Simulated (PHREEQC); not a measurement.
NaOH is added in steps, without added water, to 1 kg of water holding 0.0069 mol HBr, 0.1 mol CaCl2 and 0.00096 mol MgCl2, at 25 °C. O2 is buffered at 0.21 atm. The system is closed to CO2. Solids allowed: Brucite, Portlandite, Halite. Others were left out.

Base run: PHREEQC, ion-association model, wateq4f.dat. Each further column changes one thing. The table gives pH.

| NaOH added (mol) | base | diluted 10-fold with water | 0.0056 mol/kgw LiOH added | CaCl2 replaced by CsCl at the same molality | no solid may form |
|---|---|---|---|---|---|
| 0 | 2.27 | 3.22 | 2.99 | 2.25 | 2.27 |
| 0.00095 | 2.33 | 10.30 | 3.56 | 2.31 | 2.33 |
| 0.0019 | 2.41 | 10.91 | 10.22 | 2.39 | 2.41 |
| 0.002375 | 2.45 | [?] | 10.28 | 2.43 | 2.45 |
| 0.003325 | 2.55 | 11.28 | 10.47 | 2.53 | 2.55 |
| 0.004275 | 2.69 | 11.42 | 10.75 | 2.67 | 2.69 |
| 0.005225 | 2.88 | 11.53 | 10.99 | 2.86 | 2.88 |
| 0.006175 | 3.25 | 11.61 | 11.15 | 3.23 | 3.25 |
| 0.007125 | 10.00 | 11.68 | 11.27 | 10.14 | 10.00 |
| 0.0076 | 10.23 | [?] | 11.32 | 10.20 | 10.49 |
| 0.00855 | 10.38 | 11.77 | [?] | 10.39 | 10.86 |
| 0.0095 | 10.64 | 11.82 | 11.47 | 10.77 | 11.06 |

Complete the blanks.


- 0.002375, diluted 10-fold with water: 11.07
- 0.0076, diluted 10-fold with water: 11.71
- 0.00855, 0.0056 mol/kgw LiOH added: 11.40

 In at least one series the solution becomes supersaturated in solids that the run did not let form, among them Brucite. Solids allowed in the column 'CaCl2 replaced by CsCl at the same molality': Brucite, Halite.
